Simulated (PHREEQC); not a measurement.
Model water analysis in mg/kgw, 25 °C, pH 3.36, pe 8.7:

```
constituent  mg/kgw
-----------  ------
Na             80.7
K              1.81
Ca             80.8
Mg              102
Cl               71
S(6) as SO4     749
Sr               43
Cu(2)         0.287
Al            0.847
Mn(2)          2.25
N(5) as NO3    2.04
```

Valence states are taken as typed.

Computed with PHREEQC (ion-association model, wateq4f.dat).

The ionic strength comes out as 0.0242 mol/kgw. What activity coefficients do NaSO4-, Ca+2, Al+3, Na+, Cl- get?

NaSO4- 0.87, Ca+2 0.56, Al+3 0.32, Na+ 0.86, Cl- 0.86.

No solid was allowed to form. Saturation is exceeded, for instance for Celestite; the values hold only as long as no solid forms. Species that the database lacks are ignored.
